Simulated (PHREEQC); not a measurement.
NaOH is added in steps, without added water, to 1 kg of water holding 0.077 mol/kgw HF, 4.7e-05 mol/kgw NH4HF2, 7e-06 mol/kgw H4SiO4 and 0.021 mol/kgw HCl, at 31 °C. Oxygen is held at 0.21 atm. CO2 from the air is kept out. Nothing may precipitate in this run.

Base run: PHREEQC, ion-association model, phreeqc.dat. Each further column changes one thing. The table gives F- (mol/kgw).

```tsv
NaOH added (mol)	base	all activity coefficients set to 1	database wateq4f.dat	Debye-Hückel limiting law	metal-ligand complexes left out
0	0.00242	0.00189	0.00201	0.00260	0.00242
0.011	0.00383	0.00309	0.00330	0.00408	0.00384
0.022	0.00694	0.00603	0.00646	0.00726	0.00697
0.0385	0.0165	0.0158	0.0166	0.0168	0.0167
0.0495	0.0252	0.0246	0.0255	0.0255	0.0256
0.0605	0.0350	0.0344	0.0353	0.0353	0.0357
0.0715	0.0457	0.0450	0.0459	0.0460	0.0468
0.088	0.0632	0.0620	0.0632	0.0635	0.0650
0.099	0.0745	0.0730	0.0745	0.0750	0.0770
0.11	0.0743	0.0726	0.0743	0.0748	0.0770
```

SiF6-2 is the database's only silicon fluoride. wateq4f.dat counts part of the HF as a dimer, H2F2, which phreeqc.dat doesn't know; its constant is uncertain. phreeqc.dat and wateq4f.dat share most of their constants, so their agreement is no independent check.
